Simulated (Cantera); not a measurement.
A perfectly stirred reactor is fed with 3.91 % C₂H₄, 20.2 % O₂, 75.9 % N₂, at 9.87 atm; it is adiabatic with a 400 K inlet, and is followed from long to short residence time, starting on the burning branch (τ in s: 0.16, 0.066, 0.027, 0.011, 0.0045, 0.0019, 0.00076, 0.00031, 0.00013, 5.2e-05).

Detailed kinetics in Cantera: GRI-Mech 3.0 (53 species, 325 reactions). GRI-Mech 3.0 was tuned for natural gas; its chemistry of ethylene as a main component is partial and can be far from experiment.

x: mole fraction; the columns are a selection and need not sum to one.

| τ (s) | T (K) | x C₂H₄ | x O₂ | x H₂O₂ | x H₂O | x O | x N₂O |
|---|---|---|---|---|---|---|---|
| 0.16 | 1852 | 1.25e-6 | 0.0848 | 9.03e-8 | 0.0780 | ? | 6.65e-7 |
| 0.066 | 1851 | 2.69e-6 | 0.0848 | 1.04e-7 | 0.0779 | ? | 8.13e-7 |
| 0.027 | 1850 | 5.45e-6 | 0.0848 | 1.32e-7 | 0.0779 | ? | 1.11e-6 |
| 0.011 | 1847 | 1.04e-5 | 0.0849 | 1.80e-7 | 0.0778 | ? | 1.62e-6 |
| 0.0045 | 1843 | 1.91e-5 | 0.0851 | 2.57e-7 | 0.0776 | ? | 2.38e-6 |
| 0.0019 | 1835 | 3.34e-5 | 0.0854 | 3.68e-7 | 0.0774 | ? | 3.20e-6 |
| 0.00076 | 1821 | 6.00e-5 | 0.0861 | 5.41e-7 | 0.0770 | ? | 3.81e-6 |
| 0.00031 | 1797 | 0.000109 | 0.0874 | 7.94e-7 | 0.0764 | ? | 3.82e-6 |
| 0.00013 | 1751 | 0.000210 | 0.0900 | 1.20e-6 | 0.0756 | ? | 3.24e-6 |
| 5.2e-5 | 400 | 0.0391 | 0.202 | <1e-12 | <1e-12 | <1e-12 | <1e-12 |

Task: Complete the blanks.

Result: 
- 0.16, x O: 2.27e-5
- 0.066, x O: 2.82e-5
- 0.027, x O: 3.97e-5
- 0.011, x O: 6.18e-5
- 0.0045, x O: 0.000102
- 0.0019, x O: 0.000168
- 0.00076, x O: 0.000285
- 0.00031, x O: 0.000461
- 0.00013, x O: 0.000666
